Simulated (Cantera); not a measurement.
A Cantera script and what it prints.

```python
import numpy as np
import cantera as ct

gas_names = """
    C CF CF2 CF3 CF4 CH CHF3 CH2 CH2F2 CH3 CH3F CH4 C2 C2F2 C2F4 C2H C2HF C2H2,acetylene C2H2,vinylidene
    C2H3,vinyl C2H4 C2H5 C2H6 C3 C3H3,propargyl C3H4,allene C3H4,propyne C3H4,cyclo- C3H5,allyl
    C3H6,propylene C3H6,cyclo- C3H7,n-propyl C3H7,i-propyl C3H8 C4 C4H2 C4H4,1,3-cyclo- C4H6,butadiene
    C4H6,2-butyne C4H6,cyclo- C4H8,1-butene C4H8,cis2-buten C4H8,tr2-butene C4H8,isobutene C4H8,cyclo-
    C4H9,n-butyl C4H9,i-butyl C4H9,s-butyl C4H9,t-butyl C4H10,isobutane C4H10,n-butane C5 C5H6,1,3cyclo-
    C5H8,cyclo- C5H10,1-pentene C5H10,cyclo- C5H11,pentyl C5H11,t-pentyl C5H12,n-pentane C5H12,i-pentane
    CH3C(CH3)2CH3 C6H2 C6H5,phenyl C6H6 C6H10,cyclo- C6H12,1-hexene C6H12,cyclo- C6H13,n-hexyl
    C7H7,benzyl C7H8 C7H14,1-heptene C7H15,n-heptyl C7H16,n-heptane C8H8,styrene C8H10,ethylbenz
    C8H16,1-octene C8H17,n-octyl C8H18,isooctane C8H18,n-octane C9H19,n-nonyl C10H8,naphthale
    C10H21,n-decyl C12H9,o-bipheny C12H10,bipheny F F2 H HF H2 H2F2 H3F3 H4F4 H5F5 H6F6 H7F7
""".split()
cond_names = """
    C(gr) C6H6(L) C7H8(L) C8H18(L),n-octa
""".split()


def load(file, names, dense=False):
    # The tables refer to 1 bar. Condensed volumes are neglected.
    table = {s.name: s for s in ct.Species.list_from_file(file)}
    out = []
    for n in names:
        d = dict(table[n].input_data)
        d["thermo"] = dict(d["thermo"], **{"reference-pressure": 1e5})
        if dense:
            d["equation-of-state"] = {"model": "constant-volume", "density": "1e6 g/cm^3"}
        out.append(ct.Species.from_dict(d))
    return out


gas = ct.Solution(thermo="ideal-gas", species=load("nasa_gas.yaml", gas_names))
cond = {s.name: ct.Solution(thermo="fixed-stoichiometry", species=[s], name=s.name)
        for s in load("nasa_condensed.yaml", cond_names, dense=True)}
atoms = {
    'c-C4F8': {'C': 4, 'F': 8},
    'H2': {'H': 2},
}
top_T = {'C(gr)': 4500}  # K; cautious upper limits of use, not melting points


def equilibrate(T, P, feed):
    n = {}
    for name, mol in feed.items():
        for a, k in atoms[name].items():
            n[a] = n.get(a, 0.0) + k * mol
    gas.TPX = T, P, n
    mass = sum(n.values()) * gas.mean_molecular_weight
    gas.equilibrate("TP")
    valid = [c for c in cond.values() if c.min_temp <= T <= top_T.get(c.name, c.max_temp)]
    mix = ct.Mixture([(gas, mass / gas.mean_molecular_weight)] + [(c, 0.0) for c in valid])
    mix.T, mix.P = T, P
    mix.equilibrate("TP", solver="vcs", rtol=1e-11, max_steps=5000)
    return mix


results = []
feed = {'c-C4F8': 1, 'H2': 1.2}  # mol
P = 160  # Pa
for T in [1948, 2048, 2148, 2248, 2348, 2448, 2548, 2648, 2748, 2848, 2948, 3048, 3148]:
    mix = equilibrate(T, P, feed)
    results.append((T, P, feed, dict(zip(mix.species_names, mix.species_moles))))
    x = sorted(zip(gas.X, gas.species_names), reverse=True)
    print(f"T = {T:g} K  P = {P:g} Pa  gas = {mix.phase_moles(0):.4g} mol")
    print("   x: " + "  ".join(f"{s} {v:.3e}" for v, s in x if v > 1e-06))
    print("   condensed (mol): " + ("  ".join(f"{mix.phase(i).name} {mix.phase_moles(i):.4g}"
          for i in range(1, mix.n_phases) if mix.phase_moles(i) > 1e-12) or "none"))
```

Output:

```
T = 1948 K  P = 160 Pa  gas = 4.192 mol
   x: HF 5.726e-01  CF4 2.693e-01  CF2 9.294e-02  F 6.115e-02  CF3 3.783e-03  CF 2.180e-04  H 2.473e-06  CHF3 1.176e-06  C2F4 1.032e-06
   condensed (mol): C(gr) 2.465
T = 2048 K  P = 160 Pa  gas = 4.713 mol
   x: HF 5.092e-01  CF4 1.721e-01  CF2 1.704e-01  F 1.422e-01  CF3 5.323e-03  CF 8.315e-04  H 5.582e-06  C2F2 1.856e-06  C2F4 1.518e-06
   condensed (mol): C(gr) 2.357
T = 2148 K  P = 160 Pa  gas = 5.563 mol
   x: HF 4.314e-01  F 2.678e-01  CF2 2.260e-01  CF4 6.746e-02  CF3 4.871e-03  CF 2.448e-03  H 1.259e-05  C2F2 4.378e-06  C2F4 1.268e-06
   condensed (mol): C(gr) 2.327
T = 2248 K  P = 160 Pa  gas = 6.393 mol
   x: F 3.985e-01  HF 3.754e-01  CF2 2.039e-01  CF4 1.405e-02  CF 5.461e-03  CF3 2.622e-03  H 3.202e-05  C2F2 6.681e-06  C3 3.907e-06  C 2.201e-06
   condensed (mol): C(gr) 2.554
T = 2348 K  P = 160 Pa  gas = 6.962 mol
   x: F 5.010e-01  HF 3.446e-01  CF2 1.414e-01  CF 9.922e-03  CF4 1.947e-03  CF3 9.912e-04  H 8.990e-05  C3 2.491e-05  C 1.123e-05  C2F2 7.494e-06  C2 2.232e-06
   condensed (mol): C(gr) 2.925
T = 2448 K  P = 160 Pa  gas = 7.36 mol
   x: F 5.712e-01  HF 3.258e-01  CF2 8.607e-02  CF 1.584e-02  CF3 3.197e-04  H 2.571e-04  CF4 2.311e-04  C3 1.359e-04  C 5.012e-05  C2 1.240e-05  C2F2 7.101e-06
   condensed (mol): C(gr) 3.242
T = 2548 K  P = 160 Pa  gas = 7.636 mol
   x: F 6.125e-01  HF 3.136e-01  CF2 4.908e-02  CF 2.311e-02  H 7.231e-04  C3 6.461e-04  C 1.987e-04  CF3 9.651e-05  C2 6.008e-05  CF4 2.641e-05  C2F2 6.089e-06  C5 2.361e-06
   condensed (mol): C(gr) 3.43
T = 2648 K  P = 160 Pa  gas = 7.831 mol
   x: F 6.310e-01  HF 3.045e-01  CF 3.161e-02  CF2 2.720e-02  C3 2.720e-03  H 1.961e-03  C 7.094e-04  C2 2.579e-04  CF3 2.872e-05  C5 1.488e-05  C2F2 4.923e-06  C2H 3.686e-06  CF4 3.093e-06  C4 2.967e-06  H2 2.846e-06  C2HF 1.561e-06
   condensed (mol): C(gr) 3.465
T = 2748 K  P = 160 Pa  gas = 8.031 mol
   x: F 6.315e-01  HF 2.938e-01  CF 4.109e-02  CF2 1.489e-02  C3 1.028e-02  H 5.043e-03  C 2.307e-03  C2 9.934e-04  C5 8.175e-05  C2H 1.628e-05  C4 1.589e-05  H2 8.823e-06  CF3 8.602e-06  C2F2 3.826e-06  C2HF 2.899e-06
   condensed (mol): C(gr) 3.264
T = 2848 K  P = 160 Pa  gas = 8.424 mol
   x: F 6.105e-01  HF 2.727e-01  CF 5.058e-02  C3 3.526e-02  H 1.207e-02  CF2 7.921e-03  C 6.900e-03  C2 3.475e-03  C5 3.973e-04  C4 7.550e-05  C2H 6.433e-05  H2 2.496e-05  C2HF 4.945e-06  C2F2 2.821e-06  CF3 2.526e-06
   condensed (mol): C(gr) 2.479
T = 2948 K  P = 160 Pa  gas = 9.498 mol
   x: F 5.524e-01  HF 2.264e-01  C3 1.040e-01  CF 5.603e-02  H 2.595e-02  C 1.874e-02  C2 1.068e-02  CF2 3.749e-03  C5 1.553e-03  C4 2.956e-04  C2H 2.113e-04  H2 5.982e-05  C2HF 6.928e-06  C2H2,acetylene 3.057e-06  CH 2.841e-06  C2F2 1.771e-06
   condensed (mol): none
T = 3048 K  P = 160 Pa  gas = 9.894 mol
   x: F 5.637e-01  HF 1.938e-01  C3 9.542e-02  H 4.829e-02  CF 4.792e-02  C 3.308e-02  C2 1.469e-02  CF2 1.623e-03  C5 8.947e-04  C2H 2.813e-04  C4 2.460e-04  H2 1.119e-04  CH 5.817e-06  C2HF 4.663e-06  C2H2,acetylene 3.546e-06
   condensed (mol): none
T = 3148 K  P = 160 Pa  gas = 10.45 mol
   x: F 5.731e-01  HF 1.510e-01  C3 8.181e-02  H 7.809e-02  C 5.499e-02  CF 4.029e-02  C2 1.885e-02  CF2 7.192e-04  C5 4.731e-04  C2H 3.167e-04  C4 1.881e-04  H2 1.645e-04  CH 1.004e-05  C2H2,acetylene 3.174e-06  C2HF 2.765e-06
   condensed (mol): none
```

These are equilibrium values from Cantera (NASA tables, ideal gas, pure condensed phases), not measurements of a reactor. The feed counts by its element totals alone. Gases not in the tables: C2F6 and larger saturated fluorocarbons.
